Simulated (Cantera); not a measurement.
## Equilibrium for metals in furnace atmospheres: Ti + CO + NH₃

Charge: 1 mol Ti, 2.8 mol CO, 3.6 mol NH₃, held at 1725 K.

Method: chemical equilibrium by Gibbs-energy minimisation in Cantera with the NASA 1993 tables (ideal gas, pure condensed phases). Candidate condensed phases: C, C₆H₆, C₇H₈, C₈H₁₈, H₂O, Ti, TiC, TiN, TiO, TiO₂, Ti₂O₃, Ti₃O₅, Ti₄O₇; 139 gas species. Mutual solubility and eutectic melting of coexisting phases are not modelled. TiN: taken at fixed stoichiometry. Rates play no part.

From 0.000100 bar to 5.00 bar the condensed part is TiN(s). At 30.0 bar the condensed part is TiN(s) + Ti₃O₅(s).

```tsv
P (Pa)	x H₂	x CO	x N₂	x H	x CH₄	x H₂O	n TiN(s)	n Ti₃O₅(s)
10	0.558	0.293	0.136	0.0139	1.04e-10	2.05e-6	1.000	0
61	0.564	0.294	0.136	0.00565	1.26e-9	6.52e-6	1.000	0
370	0.567	0.294	0.137	0.00230	1.87e-8	1.65e-5	1.000	0
2200	0.568	0.295	0.137	0.000943	2.71e-7	4.05e-5	1.00	0
13000	0.568	0.295	0.137	0.000388	3.83e-6	0.000100	1.00	0
82000	0.568	0.294	0.137	0.000155	5.56e-5	0.000274	1.00	0
500000	0.567	0.294	0.137	6.25e-5	0.000602	0.000934	1.00	0
3000000	0.558	0.289	0.141	2.53e-5	0.00850	0.00223	0.960	0.0135
```
x: gas mole fraction; n: condensed amount in mol.
